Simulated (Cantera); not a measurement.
**Reactions in the system Cr-N-O**

Source: NASA polynomial tables (part measured, part estimated), evaluated in Cantera. Values are per mole of reaction as written; species without (g) are pure solids or liquids, kept so even where they would boil at 1 bar.

7 O₂(g) + 4 CrN → 2 Cr₂O₃ + 4 NO₂(g)

```json
[
 {"T (K)": "1150", "ΔH° (kJ)": "-1663.8", "ΔS° (J/K)": "-469.5", "ΔG° (kJ)": "-1123.9", "log10 K": "51.05"},
 {"T (K)": "1225", "ΔH° (kJ)": "-1663.1", "ΔS° (J/K)": "-468.9", "ΔG° (kJ)": "-1088.8", "log10 K": "46.42"},
 {"T (K)": "1300", "ΔH° (kJ)": "-1662.4", "ΔS° (J/K)": "-468.3", "ΔG° (kJ)": "-1053.6", "log10 K": "42.33"},
 {"T (K)": "1375", "ΔH° (kJ)": "-1661.7", "ΔS° (J/K)": "-467.7", "ΔG° (kJ)": "-1018.5", "log10 K": "38.69"},
 {"T (K)": "1450", "ΔH° (kJ)": "-1661.0", "ΔS° (J/K)": "-467.3", "ΔG° (kJ)": "-983.4", "log10 K": "35.43"},
 {"T (K)": "1525", "ΔH° (kJ)": "-1660.3", "ΔS° (J/K)": "-466.8", "ΔG° (kJ)": "-948.4", "log10 K": "32.48"},
 {"T (K)": "1600", "ΔH° (kJ)": "-1659.7", "ΔS° (J/K)": "-466.4", "ΔG° (kJ)": "-913.4", "log10 K": "29.82"},
 {"T (K)": "1675", "ΔH° (kJ)": "-1659.1", "ΔS° (J/K)": "-466.1", "ΔG° (kJ)": "-878.5", "log10 K": "27.39"},
 {"T (K)": "1750", "ΔH° (kJ)": "-1658.6", "ΔS° (J/K)": "-465.7", "ΔG° (kJ)": "-843.5", "log10 K": "25.18"},
 {"T (K)": "1825", "ΔH° (kJ)": "-1658.0", "ΔS° (J/K)": "-465.5", "ΔG° (kJ)": "-808.6", "log10 K": "23.14"},
 {"T (K)": "1900", "ΔH° (kJ)": "-1657.6", "ΔS° (J/K)": "-465.2", "ΔG° (kJ)": "-773.7", "log10 K": "21.27"}
]
```
